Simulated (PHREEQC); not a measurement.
# Arsenic or selenium liquor: an equilibrium model

Consider water at 25 °C with 0.013 mol NaAsO2, 0.00013 mol H3PO4 and 0.2 mol ZnSO4 per kg of water. Closed to the air; pH follows from the charge balance.

Equilibrium calculation in PHREEQC: ion-association model, wateq4f.dat.

Each row changes one thing in this solution. No solid was allowed to form.

```tsv
case	pH	ionic strength (mol/kgw)	H2AsO3- (mol/kgw)	NaSO4- (mol/kgw)	HPO4-2 (mol/kgw)	H2PO4- (mol/kgw)	SI of Arsenolite (As2O3)	SI of Mirabilite (Na2SO4:10H2O)
as made	8.06	0.372	0.00141	0.000876	0.000123	5.81e-6	-2.41	-4.88
temperature from 25 to 60 °C	___	0.362	0.00130	0.00101	0.000114	1.53e-5	-2.96	-6.39
0.018 mol/kgw H2SO4 added	2.16	0.394	1.97e-9	0.000869	2.10e-9	7.83e-5	-2.31	-4.88
0.11 mol/kgw KH2PO4 added	5.80	0.527	8.83e-6	0.000817	0.0123	0.0973	___	-4.94
H3PO4 from 0.00013 to 2.6e-05 mol/kgw	8.07	0.371	0.00143	0.000876	2.47e-5	1.15e-6	-2.41	-4.88
NaAsO2 from 0.013 to 0.0143 mol/kgw	8.09	0.372	0.00164	0.000965	0.000124	5.49e-6	-2.33	-4.79
ZnSO4 replaced by KHSO4 at the same molality	___	___	2.41e-10	0.000939	6.77e-11	___	-2.35	-4.85
```

Q: What belongs in the gaps?

A: 
- temperature from 25 to 60 °C, pH: 7.50
- 0.11 mol/kgw KH2PO4 added, SI of Arsenolite (As2O3): -2.28
- ZnSO4 replaced by KHSO4 at the same molality, pH: 1.27
- ZnSO4 replaced by KHSO4 at the same molality, ionic strength (mol/kgw): 0.327
- ZnSO4 replaced by KHSO4 at the same molality, H2PO4- (mol/kgw): 2.06e-5

Species that the database lacks are ignored. Some of these states are supersaturated (in Zn(OH)2-e, Zn4(OH)6SO4, Zincite(c) (slow to form), for instance). H3PO4, which wateq4f.dat lacks, is added to it with the constant of phreeqc.dat. Constants without temperature data keep their 25 °C values here. The database has no phosphate complexes of Zn.
